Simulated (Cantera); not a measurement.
Cantera with NASA thermochemical tables; ideal gases at 1 bar, condensed phases pure. Values are per mole of reaction as written; species without (g) are pure solids or liquids, kept so even where they would boil at 1 bar.

3 CaF₂ + N₂(g) = 3 Ca(g) + 2 NF₃(g)

| T (K) | ΔH° (kJ) | ΔS° (J/K) | ΔG° (kJ) | log10 K | condensed phases |
|---|---|---|---|---|---|
| 300 | 3947.6 | 588.5 | 3771.0 | -656.58 | CaF₂(s) |
| 873 | 3911.7 | 521.4 | 3456.5 | -206.81 | CaF₂(s) |
| 973 | 3904.1 | 513.2 | 3404.8 | -182.78 | CaF₂(s) |
| 1073 | 3895.9 | 505.2 | 3353.9 | -163.27 | CaF₂(s) |
| 1173 | 3886.9 | 497.1 | 3303.8 | -147.12 | CaF₂(s) |
| 1273 | 3876.9 | 489.0 | 3254.4 | -133.54 | CaF₂(s) |
| 1373 | 3866.0 | 480.7 | 3206.0 | -121.97 | CaF₂(s) |
| 1473 | ___ | ___ | ___ | ___ | CaF₂(s) |
| 1573 | 3819.6 | 448.9 | 3113.4 | -103.38 | CaF₂(s) |
| 1673 | 3801.7 | 437.9 | 3069.0 | -95.82 | CaF₂(s) |
| 1773 | 3700.9 | 378.4 | 3029.9 | -89.26 | CaF₂(l) |
| 1873 | ___ | ___ | ___ | ___ | CaF₂(l) |

Some entries are withheld; supply them.


- 1473, ΔH° (kJ): 3837.2
- 1473, ΔS° (J/K): 460.5
- 1473, ΔG° (kJ): 3158.8
- 1473, log10 K: -112.02
- 1873, ΔH° (kJ): 3690.7
- 1873, ΔS° (J/K): 372.8
- 1873, ΔG° (kJ): 2992.4
- 1873, log10 K: -83.45
